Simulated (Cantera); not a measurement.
Standard-state values (1 bar) from the NASA 1993 polynomials, evaluated with Cantera. Values are per mole of reaction as written; species without (g) are pure solids or liquids, kept so even where they would boil at 1 bar.

3 MgO + 3 I2 ⇌ O3(g) + 3 MgI2, with ΔH° = 844.7 kJ and ΔS° = 198.8 J/K at 300 K.

How far is the shortcut ΔG° ≈ ΔH°(300 K) − T·ΔS°(300 K) from the full temperature-dependent value at 350, 375, 400, 425, 450, 475 K?


```
T (K)  shortcut (kJ)  full (kJ)  difference (kJ)  difference in log10 K        condensed phases
-----  -------------  ---------  ---------------  ---------------------  ----------------------
350            775.1      775.1             -0.1                   0.01  MgO(s), I2(s), MgI2(s)
375            770.1      770.3             -0.1                   0.02  MgO(s), I2(s), MgI2(s)
400            765.1      767.0             -1.9                   0.25  MgO(s), I2(l), MgI2(s)
425            760.2      765.4             -5.2                   0.64  MgO(s), I2(l), MgI2(s)
450            755.2      763.8             -8.6                   1.00  MgO(s), I2(l), MgI2(s)
475            750.2      762.4            -12.2                   1.34  MgO(s), I2(l), MgI2(s)
```
The shortcut ignores heat capacities and the phase changes listed.
